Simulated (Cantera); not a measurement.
Feed: 1 mol Al2O3, 39 mol H2, 0.64 mol N2.

Equilibrium computed with Cantera from the NASA thermochemical tables; the gas is ideal and each condensed phase is pure. Candidate condensed phases: Al, AlN, Al2O3, H2O; 35 gas species. Mutual solubility and eutectic melting of coexisting phases are not modelled. Kinetics and transport are ignored.

Problem. What condenses at these points (T in K, P in Pa): (1498, 36); (1398, 1000000); (1198, 280000); (1098, 6000); (1198, 1000000)?

Solution. 
```json
[
 {"T (K)": "1498", "P in Pa": "36", "condensed phases": "Al2O3", "Al condensed (%)": "100.0"},
 {"T (K)": "1398", "P in Pa": "1000000", "condensed phases": "AlN + Al2O3", "Al condensed (%)": "100.0"},
 {"T (K)": "1198", "P in Pa": "280000", "condensed phases": "Al2O3", "Al condensed (%)": "100.0"},
 {"T (K)": "1098", "P in Pa": "6000", "condensed phases": "Al2O3", "Al condensed (%)": "100.0"},
 {"T (K)": "1198", "P in Pa": "1000000", "condensed phases": "Al2O3", "Al condensed (%)": "100.0"}
]
```
